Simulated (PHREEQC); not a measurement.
# Buffer: an equilibrium model

A solution holds 0.23 mol/kgw NaHCO3, 0.0015 mol/kgw Na2HPO4 and 0.0088 mol/kgw KCl, at 25 °C. Closed to the air; pH follows from the charge balance.

Computed with PHREEQC (ion-association model, wateq4f.dat).

```yaml
pH: 7.90
ionic_strength: 0.229 mol/kgw
activity_of_water: 0.992
total_alkalinity: 232 meq/kg
```

```tsv
species	molality	activity	log γ
Na+	0.217	0.160	-0.133
HCO3-	0.208	0.154	-0.132
NaHCO3	0.0131	0.0138	0.023
Cl-	0.00880	0.00617	-0.154
K+	0.00879	0.00617	-0.154
CO2	0.00416	0.00438	0.023
NaCO3-	0.00232	0.00171	-0.132
```

This is a speciation only: nothing precipitates in the calculation. H3PO4, which wateq4f.dat lacks, is added to it with the constant of phreeqc.dat.
